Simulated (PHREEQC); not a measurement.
Predominance of Ca at 25 °C: total Ca 5e-05 mol/kgw, in an inert sodium salt; pH is set by adding NaOH or an inert acid, and the ionic strength runs from 0.010 to 0.63 mol/kgw over the map. No CO2 enters from the air. The second axis is log10 of total P in mol/kgw; Ca is present as Ca, under 0.21 atm of O2. Solids allowed: Portlandite, Hydroxyapatite. Others were left out.  Each point names the form that holds most of the Ca.

All values are PHREEQC results (ion-association model, wateq4f.dat), not measurements.

### Question
Which form predominates at each of these points? (1) pH 1.75, log total P -4.87; (2) pH 2.5, log total P -4.87; (3) pH 9.25, log total P -3.53; (4) pH 13, log total P -4.53.

### Answer
(1) Ca+2; (2) Ca+2; (3) Hydroxyapatite (solid); (4) Hydroxyapatite (solid).

Phases and species missing from the database can't appear, and slow reactions may keep a real system off this map. H3PO4, which wateq4f.dat lacks, is added to it with the constant of phreeqc.dat.
